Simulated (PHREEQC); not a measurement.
Part of a PHREEQC output (ion-association model, wateq4f.dat) (species under 1e-09 mol/kgw left out):

```
Initial solution 1.

-----------------------------Solution composition------------------------------

	Elements           Molality       Moles

	Cl                6.420e-02   6.420e-02
	Ni                2.600e-03   2.600e-03

----------------------------Description of solution----------------------------

                                       pH  =   1.304      Charge balance
                                       pe  =   4.000
                        Activity of water  =   0.998
                 Ionic strength (mol/kgw)  =   6.641e-02
                       Mass of water (kg)  =   1.000e+00
                 Total alkalinity (eq/kg)  =  -5.900e-02
                       Temperature (°C)  =  25.00
                  Electrical balance (eq)  =   2.950e-18
 Percent error, 100*(Cat-|An|)/(Cat+|An|)  =   0.00
                               Iterations  =   8
                                  Total H  = 1.110714e+02
                                  Total O  = 5.550622e+01

----------------------------Distribution of species----------------------------

                                               Log       Log       Log    mole V
   Species          Molality    Activity  Molality  Activity     Gamma  cm³/mol

   H+              5.900e-02   4.969e-02    -1.229    -1.304    -0.075      0.00
   H2O             5.551e+01   9.979e-01     1.744    -0.001     0.000     18.07
Cl            6.420e-02
   Cl-             6.399e-02   5.078e-02    -1.194    -1.294    -0.100     (0)
   NiCl+           1.606e-04   1.293e-04    -3.794    -3.889    -0.094     (0)
   NiCl2           2.347e-05   2.383e-05    -4.629    -4.623     0.007     (0)
Ni            2.600e-03
   Ni+2            2.416e-03   1.013e-03    -2.617    -2.994    -0.377     (0)
   NiCl+           1.606e-04   1.293e-04    -3.794    -3.889    -0.094     (0)
   NiCl2           2.347e-05   2.383e-05    -4.629    -4.623     0.007     (0)

------------------------------Saturation indices-------------------------------

  Phase               SI** log IAP   log K(298 K,   1 atm)

  Bunsenite       -12.84     -0.39   12.45  NiO
  H2(g)           -10.61    -13.76   -3.15  H2
  H2O(g)           -1.51     -0.00    1.51  H2O
  Ni(OH)2         -11.19     -0.39   10.80  Ni(OH)2
  O2(g)           -61.97    -64.87   -2.89  O2

**For a gas, SI = log10(fugacity). Fugacity = pressure * phi / 1 atm.
  For ideal gases, phi = 1.
```

What share of the Ni does its main species hold, and what mean charge does dissolved Ni carry?

Ni+2 holds 93 % of the Ni; over all its species the charge per Ni is 1.92.

Precipitation was switched off in this run. Species that the database lacks are ignored. Rows of some solids may be left out of the saturation table. The pe isn't typed and stays at its default of 4, so the indices of metals, sulfur and redox gases mean little.
